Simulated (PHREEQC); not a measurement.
PHREEQC input (Pitzer model, pitzer.dat):

```
SOLUTION 1
  temp 25
  units mol/kgw
  pH 7 charge
  Cl 0.7584
  Na 0.56
  B 0.32
  Mg 0.0042
  K 0.19
END
USE solution 1
INCREMENTAL_REACTIONS false
REACTION 1
  H2O -1
  0 9.886 18.011 24.689 30.178 34.689 38.397 41.444
  43.949 46.007 47.699 49.089 50.232 51.172 51.944 52.578
  53.1 53.528 53.88 54.17 54.408 54.603 54.764 54.896
  55.005 55.094 55.168 55.228 moles
EQUILIBRIUM_PHASES 1
  Bischofite 0 0
  Brucite 0 0
  Carnallite 0 0
  Halite 0 0
  Sylvite 0 0
  Borax 0 0
  Boric_acid,s 0 0
  KB5O8:4H2O 0 0
  K2B4O7:4H2O 0 0
  NaBO2:4H2O 0 0
  NaB5O8:5H2O 0 0
  Teepleite 0 0
  MgCl2_4H2O 0 0
SELECTED_OUTPUT 1
  -reset false
  -pH true
  -pe true
  -ionic_strength true
  -water true
  -activities H2O
  -totals B Cl K Mg Na
  -molalities H+ Na+ K+ Mg+2 Cl- B(OH)3 OH- B(OH)4- B3O3(OH)4- B4O5(OH)4-2
    MgB(OH)4+ MgOH+
  -equilibrium_phases Bischofite Brucite Carnallite Halite Sylvite Borax Boric_acid,s KB5O8:4H2O K2B4O7:4H2O NaBO2:4H2O
    NaB5O8:5H2O Teepleite MgCl2_4H2O
PRINT
  -reset false
END
```

Selected output (columns that matter, 9 of 28 rows; water left (kg) added in front):

```
water left (kg)	pH	mu	B	Cl	K	Mg	Na	m_H+	m_Na+	m_K+	la_H2O	Halite	Sylvite	Boric_acid,s
1	4.2434	0.76266	0.32	0.7584	0.19	0.0042	0.56	6.2968e-05	0.56	0.19	-0.013315	0	0	0
0.555204	3.7468	1.3737	0.57636	1.366	0.34222	0.0075648	1.0086	0.00015951	1.0086	0.34222	-0.024272	0	0	0
0.253346	3.1015	3.0105	1.0265	2.9935	0.74996	0.016578	2.2104	0.00038213	2.2104	0.74996	-0.054472	0	0	0.059933
0.140655	2.7417	5.4222	1.1067	5.3919	1.3508	0.02986	3.9814	0.00036468	3.9814	1.3508	-0.1042	0	0	0.16434
0.0641759	2.4594	7.3999	1.2092	7.3341	2.2709	0.065445	4.9323	0.00036707	4.9323	2.2709	-0.15134	0.24347	0.044261	0.2424
0.0356381	2.464	7.4532	1.1825	7.335	2.2482	0.11785	4.8511	0.00035883	4.8511	2.2482	-0.15177	0.38712	0.10988	0.27786
0.0197838	2.4718	7.5498	1.136	7.3372	2.2071	0.21229	4.7055	0.00034466	4.7055	2.2071	-0.15258	0.46691	0.14633	0.29753
0.00902815	2.4887	7.8118	1.02	7.3463	2.0956	0.46521	4.3202	0.0003106	4.3202	2.0956	-0.15496	0.521	0.17108	0.31079
0.00501053	2.5032	8.2092	0.87016	7.3707	1.9273	0.83824	3.7669	0.0002691	3.7669	1.9273	-0.1592	0.54113	0.18034	0.31564
```
